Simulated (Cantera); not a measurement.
Source: NASA polynomial tables (part measured, part estimated), evaluated in Cantera. Values are per mole of reaction as written; species without (g) are pure solids or liquids, kept so even where they would boil at 1 bar.

H2O(g) + 2 CrN ⇌ H2(g) + Cr2N + NO(g), with ΔH° = 442.1 kJ and ΔS° = 143.0 J/K at 300 K.

Task: How far is the shortcut ΔG° ≈ ΔH°(300 K) − T·ΔS°(300 K) from the full temperature-dependent value at 373, 523, 673, 823, 973 K?

Result: 
```
T (K)  shortcut (kJ)  full (kJ)  difference (kJ)  difference in log10 K
-----  -------------  ---------  ---------------  ---------------------
373            388.8      388.8             -0.1                   0.01
523            367.3      367.6             -0.3                   0.03
673            345.9      346.2             -0.4                   0.03
823            324.4      324.8             -0.3                   0.02
973            303.0      303.1             -0.2                   0.01
```
The shortcut ignores the heat-capacity change of the reaction.
